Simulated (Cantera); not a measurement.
Feed: 1 mol CH3SiH3, 0.011 mol C3H8, a varied amount of H2, held at 10.0 mbar.

Method: chemical equilibrium by Gibbs-energy minimisation in Cantera with the NASA 1993 tables (ideal gas, pure condensed phases). Candidate condensed phases: C, C6H6, C7H8, C8H18, Si, SiC; 87 gas species. The feed counts by its element totals alone. The numbers say what is thermodynamically allowed, not how fast it happens.

Question: What condenses at these points (T in K, n(H2) in mol): (1750, 5.3); (1675, 600); (1750, 9); (1700, 120); (1750, 26)?

Answer: 
| T (K) | n(H2) in mol | condensed phases | Si condensed (%) |
|---|---|---|---|
| 1750 | 5.3 | C + SiC | 100.0 |
| 1675 | 600 | SiC | 99.9 |
| 1750 | 9 | C + SiC | 100.0 |
| 1700 | 120 | C + SiC | 100.0 |
| 1750 | 26 | C + SiC | 100.0 |
